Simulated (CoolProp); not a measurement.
A single-stage vapour-compression cycle with the fluid: evaporating at 193.15 K (dew point), condensing at 245.15 K (bubble point), superheat 2 K, subcooling 5 K, compressor efficiency 0.65, no pressure losses. The same conditions are run with several fluids, on thermodynamics alone (safety and materials aside).

Model: reference Helmholtz-energy equation of state of each fluid (R22: Kamei 1995; CH2F2 (R32): Tillner-Roth 1997; propane: Lemmon 2009; R143a: Lemmon and Jacobsen 2000; CHF3 (R23): Penoncello 2003; nitrous oxide: Lemmon 2006), in CoolProp.

| fluid | cooling COP | pressure ratio | discharge temperature (K) | refrigerating effect (kJ/kg) | volumetric capacity (kJ/m³) |
|---|---|---|---|---|---|
| R22 | 1.99 | 17.2 | 363.6 | 207 | 115 |
| CH2F2 (R32) | 1.90 | 15.9 | 408.2 | 338 | 205 |
| propane | 2.04 | 13.9 | 316.6 | 362 | 129 |
| R143a | 2.01 | 14.8 | 310.5 | 188 | 155 |
| CHF3 (R23) | 1.88 | 9.48 | 337.9 | 177 | 910 |
| nitrous oxide | 1.86 | 8.57 | 376.7 | 282 | 1300 |
